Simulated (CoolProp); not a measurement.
The fluid at 324.25 K and 0.284 MPa flows at 7.1 m/s in a round tube of 50 mm bore and 15 µm roughness, fully developed (64/Re and Nu = 3.66 if laminar; Colebrook and Gnielinski if turbulent). The same conditions are run with several fluids, on thermodynamics alone (safety and materials aside).

Values from CoolProp's reference Helmholtz-energy equation of state of each fluid (oxygen: Schmidt 1985; propane: Lemmon 2009; CHF3 (R23): Penoncello 2003; R1234ze(E): Thol 2016; R134a: Tillner-Roth 1994).

Rank oxygen, propane, CHF3 (R23), R1234ze(E), R134a by Reynolds number, highest first.

R1234ze(E) (334000), R134a (311000), propane (193000), CHF3 (R23) (165000), oxygen (54400)

| fluid | Darcy friction factor | pressure drop (Pa/m) | heat-transfer coefficient (W/(m² K)) | mass flow (kg/h) |
|---|---|---|---|---|
| oxygen | 0.0216 | 36.7 | 67.7 | 169 |
| propane | 0.0178 | 43.2 | 154 | 242 |
| CHF3 (R23) | 0.0181 | 68.6 | 101 | 376 |
| R1234ze(E) | 0.0168 | 107 | 194 | 635 |
| R134a | 0.0169 | 95.8 | 171 | 564 |

Above 300 K oxygen's equation is extrapolated.

Transport values come from each fluid's own correlations; those of R1234ze(E), R134a are estimates that may be off by 10 % or more.
